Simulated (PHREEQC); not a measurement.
Part of a PHREEQC output (ion-association model, phreeqc.dat) (species under 1e-09 mol/kgw left out):

```
Initial solution 1.

-----------------------------Solution composition------------------------------

	Elements           Molality       Moles

	B                 8.600e-05   8.600e-05
	Li                7.200e-03   7.200e-03
	S(6)              3.600e-03   3.600e-03

----------------------------Description of solution----------------------------

                                       pH  =   6.416      Charge balance
                                       pe  =   4.000
    Specific Conductance (µS/cm,  67°C)  = 1564
                        Density (g/cm³)  =   0.97980
                               Volume (L)  =   1.02103
                        Activity of water  =   1.000
                 Ionic strength (mol/kgw)  =   1.066e-02
                       Mass of water (kg)  =   1.000e+00
                 Total alkalinity (eq/kg)  =  -1.376e-17
                       Temperature (°C)  =  67.00
                  Electrical balance (eq)  =   1.023e-16
 Percent error, 100*(Cat-|An|)/(Cat+|An|)  =   0.00
                               Iterations  =   4
                                  Total H  = 1.110127e+02
                                  Total O  = 5.552088e+01

----------------------------Distribution of species----------------------------

                                               Log       Log       Log    mole V
   Species          Molality    Activity  Molality  Activity     Gamma  cm³/mol

   H+              4.238e-07   3.833e-07    -6.373    -6.416    -0.044      0.00
   OH-             4.082e-07   3.630e-07    -6.389    -6.440    -0.051     -4.03
   H2O             5.551e+01   9.998e-01     1.744    -0.000     0.000     18.39
B             8.600e-05
   H3BO3           8.572e-05   8.593e-05    -4.067    -4.066     0.001     41.33
   H2BO3-          2.834e-07   2.525e-07    -6.548    -6.598    -0.050     (0)
Li            7.200e-03
   Li+             7.130e-03   6.393e-03    -2.147    -2.194    -0.047     -2.25
   LiSO4-          7.025e-05   6.279e-05    -4.153    -4.202    -0.049     (0)
S(6)          3.600e-03
   SO4-2           3.529e-03   2.250e-03    -2.452    -2.648    -0.196     16.17
   LiSO4-          7.025e-05   6.279e-05    -4.153    -4.202    -0.049     (0)
   HSO4-           2.678e-07   2.387e-07    -6.572    -6.622    -0.050     41.49

------------------------------Saturation indices-------------------------------

  Phase               SI** log IAP   log K(340 K,   1 atm)

  H2(g)           -21.00    -24.14   -3.14  H2
  H2O(g)           -0.57     -0.00    0.57  H2O
  O2(g)           -29.13    -32.22   -3.08  O2

**For a gas, SI = log10(fugacity). Fugacity = pressure * phi / 1 atm.
  For ideal gases, phi = 1.
```

What share of the S does its main species hold, and what mean charge does dissolved S carry?

SO4-2 holds 98 % of the S; over all its species the charge per S is -1.98.

This is a speciation only: nothing precipitates in the calculation. Complexes and solids missing from the database can't appear. Constants without temperature data keep their 25 °C values here. Rows of some solids may be left out of the saturation table. The pe isn't typed and stays at its default of 4, so the indices of metals, sulfur and redox gases mean little. Solids whose constants lack an enthalpy keep their 25 °C log K in the table.
